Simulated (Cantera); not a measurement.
Standard-state values (1 bar) from the NASA 1993 polynomials, evaluated with Cantera. Values are per mole of reaction as written; species without (g) are pure solids or liquids, kept so even where they would boil at 1 bar.

Question: Between 1700 and 2600 K, where is each reaction favourable under standard conditions?
- 2 N₂O(g) + 6 H₂(g) + Ti ⇌ TiO₂ + 4 NH₃(g)
- NH₃(g) + 3 Ti₄O₇ ⇌ 3 H(g) + 4 Ti₃O₅ + NO(g)

Answer: 
- 2 N₂O(g) + 6 H₂(g) + Ti ⇌ TiO₂ + 4 NH₃(g): ΔG° is -473 kJ at 1700 K and -25 kJ at 2600 K; it stays negative (K > 1). ΔH° is -1278 kJ and ΔS° -482 J/K at 2600 K.
- NH₃(g) + 3 Ti₄O₇ ⇌ 3 H(g) + 4 Ti₃O₅ + NO(g): ΔG° is 507 kJ at 1700 K and 151 kJ at 2600 K; it stays positive (K < 1). ΔH° is 1267 kJ and ΔS° 429 J/K at 2600 K.
